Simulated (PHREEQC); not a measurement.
PHREEQC input (ion-association model, phreeqc.dat):

```
SOLUTION 1
  temp 5
  units mmol/kgw
  pH 7 charge
  N(-3) 17
  Si 0.43
  C(4) 1.4
  K 2.8
END
```

Output (species under 1e-12 mol/kgw left out):

```
Initial solution 1.

-----------------------------Solution composition------------------------------

	Elements           Molality       Moles

	C(4)              1.400e-03   1.400e-03
	K                 2.800e-03   2.800e-03
	N(-3)             1.700e-02   1.700e-02
	Si                4.300e-04   4.300e-04

----------------------------Description of solution----------------------------

                                       pH  =  11.328      Charge balance
                                       pe  =   4.000
    Specific Conductance (µS/cm,   5°C)  = 287
                        Density (g/cm³)  =   1.00008
                               Volume (L)  =   1.00045
                        Activity of water  =   1.000
                 Ionic strength (mol/kgw)  =   4.696e-03
                       Mass of water (kg)  =   1.000e+00
                 Total alkalinity (eq/kg)  =   1.980e-02
                       Total CO2 (mol/kg)  =   1.400e-03
                       Temperature (°C)  =   5.00
                  Electrical balance (eq)  =   7.318e-17
 Percent error, 100*(Cat-|An|)/(Cat+|An|)  =   0.00
                               Iterations  =   9
                                  Total H  = 1.110660e+02
                                  Total O  = 5.551256e+01

----------------------------Distribution of species----------------------------

                                               Log       Log       Log    mole V
   Species          Molality    Activity  Molality  Activity     Gamma  cm³/mol

   OH-             4.261e-04   3.964e-04    -3.370    -3.402    -0.031     -5.48
   H+              5.016e-12   4.700e-12   -11.300   -11.328    -0.028      0.00
   H2O             5.551e+01   9.996e-01     1.744    -0.000     0.000     18.02
C(4)          1.400e-03
   CO3-2           1.232e-03   9.323e-04    -2.910    -3.030    -0.121     -8.51
   HCO3-           1.684e-04   1.571e-04    -3.774    -3.804    -0.030     22.40
   CO2             2.422e-09   2.425e-09    -8.616    -8.615     0.000     33.37
K             2.800e-03
   K+              2.800e-03   2.605e-03    -2.553    -2.584    -0.031      8.13
N(-3)         1.700e-02
   NH3             1.634e-02   1.635e-02    -1.787    -1.786     0.000     23.02
   NH4+            6.629e-04   6.157e-04    -3.179    -3.211    -0.032     16.96
Si            4.300e-04
   H3SiO4-         4.019e-04   3.742e-04    -3.396    -3.427    -0.031     27.08
   H4SiO4          2.642e-05   2.645e-05    -4.578    -4.578     0.000     54.40
   H2SiO4-2        1.647e-06   1.247e-06    -5.783    -5.904    -0.121     (0)

------------------------------Saturation indices-------------------------------

  Phase               SI** log IAP   log K(278 K,   1 atm)

  Chalcedony       -0.78     -4.58   -3.80  SiO2
  CO2(g)           -7.42     -8.62   -1.19  CO2
  H2(g)           -30.68    -33.71   -3.03  H2
  H2O(g)           -2.06     -0.00    2.06  H2O
  NH3(g)           -4.03     -1.79    2.25  NH3
  O2(g)           -29.16    -31.87   -2.71  O2
  Quartz           -0.28     -4.58   -4.30  SiO2
  SiO2(a)          -1.69     -4.58   -2.89  SiO2

**For a gas, SI = log10(fugacity). Fugacity = pressure * phi / 1 atm.
  For ideal gases, phi = 1.
```

Precipitation was switched off in this run. Constants without temperature data keep their 25 °C values here. Rows of some solids may be left out of the saturation table. The pe isn't typed and stays at its default of 4, so the indices of metals, sulfur and redox gases mean little. The printed conductance leaves out ions that have no diffusion coefficient in the database. Solids whose constants lack an enthalpy keep their 25 °C log K in the table.
